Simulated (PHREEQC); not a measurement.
Part of a PHREEQC output (Pitzer model, pitzer.dat) (species under 1e-09 mol/kgw left out):

```
Initial solution 1.

-----------------------------Solution composition------------------------------

	Elements           Molality       Moles

	Cl                5.600e-02   5.600e-02
	Li                1.540e-03   1.540e-03
	Mg                1.600e-02   1.600e-02
	S(6)              1.677e-02   1.677e-02

----------------------------Description of solution----------------------------

                                       pH  =   1.407      Charge balance
                                       pe  =   4.000
    Specific Conductance (µS/cm,  10°C)  = 13781
                        Density (g/cm³)  =   1.00267
                               Volume (L)  =   1.00138
                        Activity of water  =   0.998
                 Ionic strength (mol/kgw)  =   1.071e-01
                       Mass of water (kg)  =   1.000e+00
                 Total alkalinity (eq/kg)  =  -5.600e-02
                       Temperature (°C)  =  10.00
                  Electrical balance (eq)  =  -1.513e-12
 Percent error, 100*(Cat-|An|)/(Cat+|An|)  =  -0.00
                               Iterations  =  16
                         Gamma iterations  =   3
                      Osmotic coefficient  =   0.89580
                         Density of water  =   0.99970
                                  Total H  = 1.110684e+02
                                  Total O  = 5.557330e+01

----------------------------Distribution of species----------------------------

                                                    MacInnes  MacInnes
                                MacInnes       Log       Log       Log    mole V
   Species          Molality    Activity  Molality  Activity     Gamma  cm³/mol

   H+              4.842e-02   3.917e-02    -1.315    -1.407    -0.092      0.00
   H2O             5.551e+01   9.978e-01     1.744    -0.001     0.000     18.02
Cl            5.600e-02
   Cl-             5.600e-02   4.281e-02    -1.252    -1.368    -0.117     17.62
Li            1.540e-03
   Li+             1.540e-03   1.249e-03    -2.812    -2.904    -0.091     -0.69
Mg            1.600e-02
   Mg+2            1.600e-02   6.086e-03    -1.796    -2.216    -0.420    -20.62
S(6)          1.677e-02
   SO4-2           9.189e-03   2.385e-03    -2.037    -2.623    -0.586     13.30
   HSO4-           7.581e-03   5.933e-03    -2.120    -2.227    -0.106     39.13

------------------------------Saturation indices-------------------------------

  Phase               SI** log IAP   log K(283 K,   1 atm)

  Bischofite       -9.74     -4.96    4.78  MgCl2:6H2O
  Brucite         -17.40    -28.47  -11.07  Mg(OH)2
  Epsomite         -2.88     -4.85   -1.97  MgSO4:7H2O
  H2O(g)           -1.91     -0.00    1.91  H2O
  Hexahydrite      -3.32     -4.84   -1.53  MgSO4:6H2O
  Kieserite        -4.80     -4.84   -0.04  MgSO4:H2O
  Leonhardite      -3.96     -4.84   -0.89  MgSO4:4H2O
  MgCl2_2H2O      -20.83     -4.95   15.87  MgCl2:2H2O
  MgCl2_4H2O      -12.24     -4.96    7.28  MgCl2:4H2O
  Pentahydrite     -3.56     -4.84   -1.28  MgSO4:5H2O

**For a gas, SI = log10(fugacity). Fugacity = pressure * phi / 1 atm.
  For ideal gases, phi = 1.
```

Problem. What share of the S does its main species hold, and what mean charge does dissolved S carry?

Solution. SO4-2 holds 55 % of the S; over all its species the charge per S is -1.55.

This is a speciation only: nothing precipitates in the calculation. Complexes and solids missing from the database can't appear. Constants without temperature data keep their 25 °C values here. Rows of some solids may be left out of the saturation table. The pe isn't typed and stays at its default of 4, so the indices of metals, sulfur and redox gases mean little. Solids whose constants lack an enthalpy keep their 25 °C log K in the table.
